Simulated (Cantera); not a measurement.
Cantera with NASA thermochemical tables; ideal gases at 1 bar, condensed phases pure. Values are per mole of reaction as written; species without (g) are pure solids or liquids, kept so even where they would boil at 1 bar.

2 B + BF3(g) + O3(g) → B3O3F3(g), with ΔH° = -1371.3 kJ and ΔS° = -162.6 J/K at 300 K.

Q: How far is the shortcut ΔG° ≈ ΔH°(300 K) − T·ΔS°(300 K) from the full temperature-dependent value at 2398, 2448, 2498, 2548, 2598, 2648, 2698 K?

A: 
```tsv
T (K)	shortcut (kJ)	full (kJ)	difference (kJ)	difference in log10 K	condensed phases
2398	-981.5	-991.4	9.9	-0.22	B(l)
2448	-973.4	-981.4	8.1	-0.17	B(l)
2498	-965.2	-971.4	6.2	-0.13	B(l)
2548	-957.1	-961.4	4.3	-0.09	B(l)
2598	-949.0	-951.3	2.4	-0.05	B(l)
2648	-940.8	-941.3	0.4	-0.01	B(l)
2698	-932.7	-931.2	-1.5	0.03	B(l)
```
The shortcut ignores heat capacities and the phase changes listed.
